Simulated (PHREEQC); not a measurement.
Part of a PHREEQC output (ion-association model, phreeqc.dat) (species under 1e-09 mol/kgw left out):

```
Initial solution 1.

-----------------------------Solution composition------------------------------

	Elements           Molality       Moles

	C(4)              1.493e-05   1.493e-05  Equilibrium with CO2(g)
	Cl                1.000e-01   1.000e-01
	Cu(2)             5.000e-02   5.000e-02
	Mn(2)             1.500e-03   1.500e-03
	S(6)              1.500e-03   1.500e-03

----------------------------Description of solution----------------------------

                                       pH  =   4.399      Charge balance
                                       pe  =   4.000
    Specific Conductance (µS/cm,  25°C)  = 9334
                        Density (g/cm³)  =   1.00337
                               Volume (L)  =   1.00357
                        Activity of water  =   0.997
                 Ionic strength (mol/kgw)  =   1.439e-01
                       Mass of water (kg)  =   1.000e+00
                 Total alkalinity (eq/kg)  =   7.923e-12
                       Total CO2 (mol/kg)  =   1.493e-05
                       Temperature (°C)  =  25.00
                  Electrical balance (eq)  =   5.878e-11
 Percent error, 100*(Cat-|An|)/(Cat+|An|)  =   0.00
                               Iterations  =   8
                                  Total H  = 1.110125e+02
                                  Total O  = 5.551230e+01

----------------------------Distribution of species----------------------------

                                               Log       Log       Log    mole V
   Species          Molality    Activity  Molality  Activity     Gamma  cm³/mol

   H+              4.921e-05   3.989e-05    -4.308    -4.399    -0.091      0.00
   H2O             5.551e+01   9.975e-01     1.744    -0.001     0.000     18.07
C(4)          1.493e-05
   CO2             1.311e-05   1.355e-05    -4.883    -4.868     0.014     34.43
   CuHCO3+         1.607e-06   1.224e-06    -5.794    -5.912    -0.118     (0)
   HCO3-           1.966e-07   1.507e-07    -6.706    -6.822    -0.116     25.34
   CuCO3           1.491e-08   1.542e-08    -7.826    -7.812     0.014     (0)
   MnHCO3+         8.281e-09   6.294e-09    -8.082    -8.201    -0.119     (0)
Cl            1.000e-01
   Cl-             9.544e-02   7.063e-02    -1.020    -1.151    -0.131     18.40
   CuCl+           4.148e-03   3.081e-03    -2.382    -2.511    -0.129      1.04
   MnCl+           1.775e-04   1.349e-04    -3.751    -3.870    -0.119     -2.90
   CuCl2           1.131e-04   1.169e-04    -3.947    -3.932     0.014     31.02
   MnCl2           4.022e-06   4.158e-06    -5.396    -5.381     0.014     85.89
   MnCl3-          1.064e-07   8.088e-08    -6.973    -7.092    -0.119     44.04
   CuCl3-          3.943e-08   2.929e-08    -7.404    -7.533    -0.129     (0)
Cu(2)         5.000e-02
   Cu+2            4.493e-02   1.621e-02    -1.347    -1.790    -0.443    -25.85
   CuCl+           4.148e-03   3.081e-03    -2.382    -2.511    -0.129      1.04
   CuSO4           7.593e-04   7.849e-04    -3.120    -3.105     0.014     13.09
   CuCl2           1.131e-04   1.169e-04    -3.947    -3.932     0.014     31.02
   Cu2(OH)2+2      2.136e-05   7.188e-06    -4.670    -5.143    -0.473     (0)
   CuOH+           5.456e-06   4.053e-06    -5.263    -5.392    -0.129     (0)
   CuHCO3+         1.607e-06   1.224e-06    -5.794    -5.912    -0.118     (0)
   Cu(OH)2         2.048e-07   2.117e-07    -6.689    -6.674     0.014     (0)
   CuCl3-          3.943e-08   2.929e-08    -7.404    -7.533    -0.129     (0)
   CuCO3           1.491e-08   1.542e-08    -7.826    -7.812     0.014     (0)
Mn(2)         1.500e-03
   Mn+2            1.299e-03   4.687e-04    -2.886    -3.329    -0.443    -17.84
   MnCl+           1.775e-04   1.349e-04    -3.751    -3.870    -0.119     -2.90
   MnSO4           1.912e-05   1.977e-05    -4.718    -4.704     0.014     22.54
   MnCl2           4.022e-06   4.158e-06    -5.396    -5.381     0.014     85.89
   MnCl3-          1.064e-07   8.088e-08    -6.973    -7.092    -0.119     44.04
   MnHCO3+         8.281e-09   6.294e-09    -8.082    -8.201    -0.119     (0)
S(6)          1.500e-03
   CuSO4           7.593e-04   7.849e-04    -3.120    -3.105     0.014     13.09
   SO4-2           7.204e-04   2.372e-04    -3.142    -3.625    -0.483     15.82
   MnSO4           1.912e-05   1.977e-05    -4.718    -4.704     0.014     22.54
   HSO4-           1.208e-06   9.198e-07    -5.918    -6.036    -0.118     40.59

------------------------------Saturation indices-------------------------------

  Phase               SI** log IAP   log K(298 K,   1 atm)

  CO2(g)           -3.40     -4.87   -1.47  CO2	 Pressure   0.0 atm, phi 1.000
  H2(g)           -16.85    -19.95   -3.10  H2
  H2O(g)           -1.50     -0.00    1.50  H2O
  Hausmannite     -27.83     33.20   61.03  Mn3O4
  Manganite       -11.47     13.87   25.34  MnOOH
  O2(g)           -49.59    -52.49   -2.89  O2
  Pyrochroite      -9.73      5.47   15.20  Mn(OH)2
  Pyrolusite      -19.12     22.26   41.38  MnO2:H2O
  Rhodochrosite    -4.95    -16.08  -11.13  MnCO3

**For a gas, SI = log10(fugacity). Fugacity = pressure * phi / 1 atm.
  For ideal gases, phi = 1.
```

Problem. What share of the C does its main species hold, and what mean charge does dissolved C carry?

Solution. CO2 holds 88 % of the C; over all its species the charge per C is 0.09.

This is a speciation only: nothing precipitates in the calculation. Rows of some solids may be left out of the saturation table. The pe isn't typed and stays at its default of 4, so the indices of metals, sulfur and redox gases mean little. The printed conductance leaves out ions that have no diffusion coefficient in the database.
